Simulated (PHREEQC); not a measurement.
Predominance of Pb at 40 °C: total Pb 5e-05 mol/kgw, in an inert sodium salt; pH is set by adding NaOH or an inert acid, and the ionic strength runs from 0.0013 to 0.43 mol/kgw over the map. No CO2 enters from the air. The second axis is log10 of total F in mol/kgw; Pb is present as Pb, under 0.21 atm of O2. The run lets PbF2, Litharge precipitate or redissolve, and no other solid.  Each point names the form that holds most of the Pb.

Model: ion-association model, wateq4f.dat, run in PHREEQC.

```
log total F | pH from 1 to 9 in steps of 0.67
    -1 | a  a  a  a  a  a  a  a  a  a  a  b  c
  -1.5 | a  a  a  a  a  a  a  a  a  a  a  b  c
    -2 | a  a  a  a  a  a  a  a  a  a  a  b  c
  -2.5 | a  a  a  a  a  a  a  a  a  a  a  b  c
    -3 | a  a  a  a  a  a  a  a  a  a  a  b  c
  -3.5 | a  a  a  a  a  a  a  a  a  a  a  b  c
    -4 | a  a  a  a  a  a  a  a  a  a  a  b  c
  -4.5 | a  a  a  a  a  a  a  a  a  a  a  b  c
    -5 | a  a  a  a  a  a  a  a  a  a  a  b  c
  -5.5 | a  a  a  a  a  a  a  a  a  a  a  b  c
    -6 | a  a  a  a  a  a  a  a  a  a  a  b  c
  -6.5 | a  a  a  a  a  a  a  a  a  a  a  b  c
    -7 | a  a  a  a  a  a  a  a  a  a  a  b  c
```

Key: a = Pb+2, b = PbOH+, c = Pb3(OH)4+2.

Phases and species missing from the database can't appear, and slow reactions may keep a real system off this map. At this temperature some constants are extrapolated from 25 °C, and those without enthalpy data are left unchanged.
